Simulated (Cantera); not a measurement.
A closed system holds: 1 mol SiO2, a varied amount of H2, at 100000 Pa.

Cantera equilibrium calculation (NASA polynomials, part measured and part estimated; ideal gas, pure solids and liquids). Candidate condensed phases: H2O, Si, SiO2; 18 gas species. The tables hold silica as quartz up to 1696 K and as liquid above; real silica turns to tridymite and cristobalite and melts near 1996 K. Rates play no part.

Q: What condenses at these points (T in K, n(H2) in mol): (1200, 33); (600, 170); (600, 510); (2200, 99)?

A: 
| T (K) | n(H2) in mol | condensed phases | Si condensed (%) |
|---|---|---|---|
| 1200 | 33 | SiO2 | 100.0 |
| 600 | 170 | SiO2 | 100.0 |
| 600 | 510 | SiO2 | 100.0 |
| 2200 | 99 | gas only | 0.0 |
